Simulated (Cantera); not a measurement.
Predominance diagram of Cr at 1627 °C against the partial pressures of O2 and N2 (log10, bar). Cantera with NASA thermochemical tables; ideal gases at 1 bar, condensed phases pure. Candidates: Cr(s), CrN(s), Cr2N(s), Cr2O3(s). Only these pure phases compete in this equilibrium. 

Q: Which phase is stable at these pairs, and which metal-bearing vapour leads over it? (-4.1, -5.1); (-17.3, -6.3); (-3.3, -4); (-19, -6.9); (-14.9, -0.6); (-14, -4.6); (-3.3, 0)

A: 
```csv
log p(O2),log p(N2),phase,chief vapour,log p (bar)
-4.1,-5.1,Cr2O3(s),CrO2,-6.2
-17.3,-6.3,Cr(s),Cr,-3.5
-3.3,-4,Cr2O3(s),CrO2,-6.0
-19,-6.9,Cr(s),Cr,-3.5
-14.9,-0.6,Cr(s),Cr,-3.5
-14,-4.6,Cr(s),Cr,-3.5
-3.3,0,Cr2O3(s),CrO2,-6.0
```
